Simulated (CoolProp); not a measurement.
The fluid at 293.15 K and 0.822 MPa is compressed adiabatically to 5.38 MPa with isentropic efficiency 0.8. The same conditions are run with several fluids, on thermodynamics alone (safety and materials aside).

Values from CoolProp's reference Helmholtz-energy equation of state of each fluid (oxygen: Schmidt 1985; C2F6 (R116): Lemmon 2006; R1123: Akasaka 2020).

```
fluid        work (kJ/kg)  final temperature (K)  final density (kg/m³)
-----------  ------------  ---------------------  ---------------------
oxygen                236                  542.8                   37.7
C2F6 (R116)          36.7                  364.7                    339
R1123                65.3                  395.5                    177
```

Above 300 K oxygen's equation is extrapolated.
